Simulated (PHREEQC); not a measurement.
PHREEQC input (ion-association model, wateq4f.dat):

```
SOLUTION_SPECIES
  PO4-3 + 3H+ = H3PO4  # constants of phreeqc.dat
    -log_k 21.721
    -delta_h -10.1 kJ
SOLUTION 1
  temp 50
  units mmol/kgw
  pH 7 charge
  S(6) 23
  Fe(2) 23
  Cl 0.58
  Cu(2) 0.29
  P 14
  Na 14
END
```

Output (species under 1e-10 mol/kgw left out):

```
Initial solution 1.

-----------------------------Solution composition------------------------------

	Elements           Molality       Moles

	Cl                5.800e-04   5.800e-04
	Cu(2)             2.900e-04   2.900e-04
	Fe(2)             2.300e-02   2.300e-02
	Na                1.400e-02   1.400e-02
	P                 1.400e-02   1.400e-02
	S(6)              2.300e-02   2.300e-02

----------------------------Description of solution----------------------------

                                       pH  =   4.440      Charge balance
                                       pe  =   4.000
                        Activity of water  =   0.999
                 Ionic strength (mol/kgw)  =   6.260e-02
                       Mass of water (kg)  =   1.000e+00
                 Total alkalinity (eq/kg)  =   1.748e-11
                       Temperature (°C)  =  50.00
                  Electrical balance (eq)  =  -5.431e-11
 Percent error, 100*(Cat-|An|)/(Cat+|An|)  =  -0.00
                               Iterations  =  11
                                  Total H  = 1.110404e+02
                                  Total O  = 5.565422e+01

----------------------------Distribution of species----------------------------

                                               Log       Log       Log    mole V
   Species          Molality    Activity  Molality  Activity     Gamma  cm³/mol

   H+              4.332e-05   3.633e-05    -4.363    -4.440    -0.076      0.00
   OH-             1.853e-09   1.460e-09    -8.732    -8.836    -0.104     (0)
   H2O             5.551e+01   9.990e-01     1.744    -0.000     0.000     18.23
Cl            5.800e-04
   Cl-             5.769e-04   4.555e-04    -3.239    -3.342    -0.103     (0)
   FeCl+           2.710e-06   2.180e-06    -5.567    -5.661    -0.094     (0)
   CuCl+           3.589e-07   2.849e-07    -6.445    -6.545    -0.100     (0)
Cu(2)         2.900e-04
   Cu+2            1.708e-04   7.510e-05    -3.768    -4.124    -0.357     (0)
   CuSO4           1.188e-04   1.205e-04    -3.925    -3.919     0.006     (0)
   CuCl+           3.589e-07   2.849e-07    -6.445    -6.545    -0.100     (0)
   CuOH+           2.602e-08   2.065e-08    -7.585    -7.685    -0.100     (0)
   Cu2(OH)2+2      4.501e-09   1.843e-09    -8.347    -8.734    -0.388     (0)
   Cu(OH)2         1.170e-09   1.187e-09    -8.932    -8.926     0.006     (0)
Fe(2)         2.300e-02
   FeH2PO4+        8.788e-03   7.106e-03    -2.056    -2.148    -0.092     (0)
   Fe+2            7.886e-03   3.468e-03    -2.103    -2.460    -0.357     (0)
   FeSO4           6.213e-03   6.303e-03    -2.207    -2.200     0.006     (0)
   FeHPO4          1.082e-04   1.098e-04    -3.966    -3.959     0.006     (0)
   FeCl+           2.710e-06   2.180e-06    -5.567    -5.661    -0.094     (0)
   FeHSO4+         2.237e-06   1.790e-06    -5.650    -5.747    -0.097     (0)
   FeOH+           2.101e-07   1.690e-07    -6.678    -6.772    -0.094     (0)
Na            1.400e-02
   Na+             1.348e-02   1.082e-02    -1.870    -1.966    -0.096     (0)
   NaSO4-          5.202e-04   4.206e-04    -3.284    -3.376    -0.092     (0)
   NaHPO4-         2.074e-07   1.677e-07    -6.683    -6.776    -0.092     (0)
P             1.400e-02
   FeH2PO4+        8.788e-03   7.106e-03    -2.056    -2.148    -0.092     (0)
   H2PO4-          5.056e-03   4.088e-03    -2.296    -2.388    -0.092     (0)
   FeHPO4          1.082e-04   1.098e-04    -3.966    -3.959     0.006     (0)
   H3PO4           2.838e-05   2.879e-05    -4.547    -4.541     0.006     (0)
   HPO4-2          1.898e-05   7.952e-06    -4.722    -5.100    -0.378     (0)
   NaHPO4-         2.074e-07   1.677e-07    -6.683    -6.776    -0.092     (0)
S(6)          2.300e-02
   SO4-2           1.609e-02   6.704e-03    -1.793    -2.174    -0.380     (0)
   FeSO4           6.213e-03   6.303e-03    -2.207    -2.200     0.006     (0)
   NaSO4-          5.202e-04   4.206e-04    -3.284    -3.376    -0.092     (0)
   CuSO4           1.188e-04   1.205e-04    -3.925    -3.919     0.006     (0)
   HSO4-           5.371e-05   4.293e-05    -4.270    -4.367    -0.097     (0)
   FeHSO4+         2.237e-06   1.790e-06    -5.650    -5.747    -0.097     (0)

------------------------------Saturation indices-------------------------------

  Phase               SI** log IAP   log K(323 K,   1 atm)

  Antlerite        -5.08      3.21    8.29  Cu3(OH)4SO4
  Atacamite        -4.55      1.73    6.28  Cu2(OH)3Cl
  Brochantite      -7.38      7.96   15.34  Cu4(OH)6SO4
  Chalcanthite     -3.74     -6.30   -2.56  CuSO4:5H2O
  Cu(OH)2          -3.02      4.75    7.78  Cu(OH)2
  Cu3(PO4)2        -1.13    -37.98  -36.85  Cu3(PO4)2
  Cu3(PO4)2:3H2O   -2.87    -37.99  -35.12  Cu3(PO4)2:3H2O
  CuOCuSO4        -11.06     -1.54    9.51  CuO:CuSO4
  CuSO4            -8.28     -6.30    1.98  CuSO4
  H2(g)           -16.88    -20.13   -3.25  H2
  H2O(g)           -0.91     -0.00    0.91  H2O
  Halite           -6.94     -5.31    1.63  NaCl
  Langite          -6.58      7.96   14.54  Cu4(OH)6SO4:H2O
  Melanothallite  -13.84    -10.81    3.03  CuCl2
  Melanterite      -2.68     -4.64   -1.95  FeSO4:7H2O
  Mirabilite       -6.07     -6.11   -0.04  Na2SO4:10H2O
  O2(g)           -41.65    -44.68   -3.03  O2
  Tenorite         -2.00      4.75    6.76  CuO
  Thenardite       -5.89     -6.11   -0.21  Na2SO4
  Vivianite         3.01    -32.99  -36.00  Fe3(PO4)2:8H2O

**For a gas, SI = log10(fugacity). Fugacity = pressure * phi / 1 atm.
  For ideal gases, phi = 1.
```

Precipitation was switched off in this run. Species that the database lacks are ignored. H3PO4, which wateq4f.dat lacks, is added to it with the constant of phreeqc.dat. Constants without temperature data keep their 25 °C values here. The database has no phosphate complexes of Cu. Rows of some solids may be left out of the saturation table. The pe isn't typed and stays at its default of 4, so the indices of metals, sulfur and redox gases mean little. Solids whose constants lack an enthalpy keep their 25 °C log K in the table.
